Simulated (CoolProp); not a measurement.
A single-stage vapour-compression cycle with R1234yf: evaporating at 222.15 K (dew point), condensing at 244.15 K (bubble point), superheat 10 K, subcooling 2 K, compressor efficiency 0.8, no pressure losses. Each further row changes one setting.

Values from CoolProp's reference Helmholtz-energy equation of state, Lemmon 2022.

| case | cooling COP | pressure ratio | discharge temperature (K) | refrigerating effect (kJ/kg) | volumetric capacity (kJ/m³) |
|---|---|---|---|---|---|
| as stated | 7.52 | 2.93 | 263.3 | 176 | 373 |
| evaporating temperature 227.15 K | 10.1 | (withheld) | 260.8 | 179 | (withheld) |
| condensing temperature 239.15 K | (withheld) | (withheld) | 256.7 | 182 | 386 |
| subcooling 7 K | 7.78 | 2.93 | 263.3 | 182 | 386 |
| superheat 20 K | (withheld) | 2.93 | 273.7 | 183 | (withheld) |
| compressor efficiency 0.7 | (withheld) | 2.93 | (withheld) | 176 | 373 |

Q: What belongs in the gaps?

A: 
- evaporating temperature 227.15 K, pressure ratio: 2.25
- evaporating temperature 227.15 K, volumetric capacity (kJ/m³): 488
- condensing temperature 239.15 K, cooling COP: 9.92
- condensing temperature 239.15 K, pressure ratio: 2.34
- superheat 20 K, cooling COP: 7.51
- superheat 20 K, volumetric capacity (kJ/m³): 372
- compressor efficiency 0.7, cooling COP: 6.58
- compressor efficiency 0.7, discharge temperature (K): 267.2
